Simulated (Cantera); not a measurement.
What does this Cantera script print?

```python
import numpy as np
import cantera as ct

gas_names = """
    H2 H2S
""".split()
cond_names = """
    NiS(b) NiS(a) NiS(L) Ni3S2(I) Ni3S2(II) Ni3S2(L) NiS2(s) NiS2(L)
""".split()


# ... load() reads the species with a 1 bar reference pressure and builds the phases ...
species = {s.name: s for s in load("nasa_gas.yaml", gas_names) + load("nasa_condensed.yaml", cond_names)}
# Each term lists the table entries of one substance; the one whose range holds T is used.
reactions = {
    '3 NiS + H2(g) = Ni3S2 + H2S(g)':
        [(-3, ['NiS(b)', 'NiS(a)', 'NiS(L)']), (-1, ['H2']), (1, ['Ni3S2(I)', 'Ni3S2(II)', 'Ni3S2(L)']), (1, ['H2S'])],
    'H2S(g) + NiS = H2(g) + NiS2':
        [(-1, ['H2S']), (-1, ['NiS(b)', 'NiS(a)', 'NiS(L)']), (1, ['H2']), (1, ['NiS2(s)', 'NiS2(L)'])],
}


def pick(names, T):
    return next(species[n] for n in names if species[n].thermo.min_temp <= T <= species[n].thermo.max_temp)


results = []
for label, terms in reactions.items():
    print(label)
    print("     T/K   dH/kJ  dS/(J/K)   dG/kJ   log10 K")
    for T in [300, 2175, 2200, 2225, 2250, 2275, 2300, 2325, 2350, 2375]:
        used = [(nu, pick(names, T)) for nu, names in terms]
        dH = sum(nu * s.thermo.h(T) for nu, s in used) / 1e6
        dS = sum(nu * s.thermo.s(T) for nu, s in used) / 1e3
        dG = dH - T * dS / 1e3
        logK = -dG * 1e6 / (ct.gas_constant * T * np.log(10))
        results.append((label, T, dH, dS, dG, logK, [s.name for _, s in used]))
        print(f"{T:8g} {dH:8.1f} {dS:8.1f} {dG:8.1f} {logK:8.2f}")
```

Output:

```
3 NiS + H2(g) = Ni3S2 + H2S(g)
     T/K   dH/kJ  dS/(J/K)   dG/kJ   log10 K
     300     26.7     49.9     11.8    -2.05
    2175    -26.3     14.2    -57.2     1.37
    2200    -26.8     14.0    -57.5     1.37
    2225    -27.2     13.8    -57.9     1.36
    2250    -27.6     13.6    -58.2     1.35
    2275    -28.1     13.4    -58.5     1.34
    2300    -28.5     13.2    -58.9     1.34
    2325    -29.0     13.0    -59.2     1.33
    2350    -29.4     12.8    -59.5     1.32
    2375    -29.9     12.6    -59.8     1.32
H2S(g) + NiS = H2(g) + NiS2
     T/K   dH/kJ  dS/(J/K)   dG/kJ   log10 K
     300    -23.0    -56.0     -6.2     1.08
    2175     11.1    -24.4     64.1    -1.54
    2200     10.9    -24.5     64.7    -1.54
    2225     10.7    -24.5     65.4    -1.53
    2250     10.6    -24.6     66.0    -1.53
    2275     10.4    -24.7     66.6    -1.53
    2300     10.2    -24.8     67.2    -1.53
    2325     10.1    -24.8     67.8    -1.52
    2350      9.9    -24.9     68.4    -1.52
    2375      9.7    -25.0     69.1    -1.52
```

Standard-state values (1 bar) from the NASA 1993 polynomials, evaluated with Cantera. Condensed species are held in their standard states even where they would react or evaporate.
